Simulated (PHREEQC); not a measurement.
PHREEQC input (ion-association model, wateq4f.dat):

```
SOLUTION_SPECIES
  PO4-3 + 3H+ = H3PO4  # constants of phreeqc.dat
    -log_k 21.721
    -delta_h -10.1 kJ
SOLUTION 1
  temp 25
  units mol/kgw
  pH 7 charge
  P 0.028
  Na 0.028
  K 0.17
END
```

Output:

```
Initial solution 1.

-----------------------------Solution composition------------------------------

	Elements           Molality       Moles

	K                 1.700e-01   1.700e-01
	Na                2.800e-02   2.800e-02
	P                 2.800e-02   2.800e-02

----------------------------Description of solution----------------------------

                                       pH  =  12.897      Charge balance
                                       pe  =   4.000
                        Activity of water  =   0.994
                 Ionic strength (mol/kgw)  =   2.786e-01
                       Mass of water (kg)  =   1.000e+00
                 Total alkalinity (eq/kg)  =   1.700e-01
                       Temperature (°C)  =  25.00
                  Electrical balance (eq)  =  -6.008e-13
 Percent error, 100*(Cat-|An|)/(Cat+|An|)  =  -0.00
                               Iterations  =  13
                                  Total H  = 1.111295e+02
                                  Total O  = 5.573377e+01

----------------------------Distribution of species----------------------------

                                               Log       Log       Log    mole V
   Species          Molality    Activity  Molality  Activity     Gamma  cm³/mol

   OH-             1.156e-01   7.857e-02    -0.937    -1.105    -0.168     (0)
   H+              1.614e-13   1.267e-13   -12.792   -12.897    -0.105      0.00
   H2O             5.551e+01   9.942e-01     1.744    -0.003     0.000     18.07
H(0)          2.131e-37
   H2              1.066e-37   1.136e-37   -36.972   -36.945     0.028     (0)
K             1.700e-01
   K+              1.699e-01   1.166e-01    -0.770    -0.933    -0.163     (0)
   KHPO4-          1.173e-04   8.514e-05    -3.931    -4.070    -0.139     (0)
Na            2.800e-02
   Na+             2.798e-02   2.036e-02    -1.553    -1.691    -0.138     (0)
   NaHPO4-         2.047e-05   1.486e-05    -4.689    -4.828    -0.139     (0)
O(0)          5.988e-19
   O2              2.994e-19   3.192e-19   -18.524   -18.496     0.028     (0)
P             2.800e-02
   PO4-3           2.645e-02   1.332e-03    -1.578    -2.875    -1.298     (0)
   HPO4-2          1.413e-03   3.744e-04    -2.850    -3.427    -0.577     (0)
   KHPO4-          1.173e-04   8.514e-05    -3.931    -4.070    -0.139     (0)
   NaHPO4-         2.047e-05   1.486e-05    -4.689    -4.828    -0.139     (0)
   H2PO4-          1.052e-09   7.639e-10    -8.978    -9.117    -0.139     (0)
   H3PO4           1.336e-20   1.425e-20   -19.874   -19.846     0.028     (0)

------------------------------Saturation indices-------------------------------

  Phase               SI** log IAP   log K(298 K,   1 atm)

  H2(g)           -33.79    -36.94   -3.15  H2
  H2O(g)           -1.51     -0.00    1.51  H2O
  O2(g)           -15.60    -18.50   -2.89  O2

**For a gas, SI = log10(fugacity). Fugacity = pressure * phi / 1 atm.
  For ideal gases, phi = 1.
```

Precipitation was switched off in this run. H3PO4, which wateq4f.dat lacks, is added to it with the constant of phreeqc.dat. Rows of some solids may be left out of the saturation table. The pe isn't typed and stays at its default of 4, so the indices of metals, sulfur and redox gases mean little.
